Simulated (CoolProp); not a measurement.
20 sccm (0 °C, 1 atm) of nitrogen bubbles through liquid acetone at 275.9 K and leaves saturated at a total pressure of 0.15 MPa (ideal gas phase). Each further row changes one setting.

Model: reference Helmholtz-energy equation of state, Lemmon 2006, in CoolProp. It is a short technical equation, of lower accuracy than the large ones.

```
case                      vapour pressure (kPa)  mole fraction of vapour  delivery (mg/min)  delivery (sccm)  change of delivery for a bath 1 K warmer (%)
------------------------  ---------------------  -----------------------  -----------------  ---------------  --------------------------------------------
as stated                                  10.7                   0.0716               4.00             1.54                                           5.7
bath temperature 280.9 K                   13.8                   0.0922               5.27             2.03                                           5.6
total pressure 0.3 MPa                     10.7                   0.0358               1.92            0.743                                           5.5
```
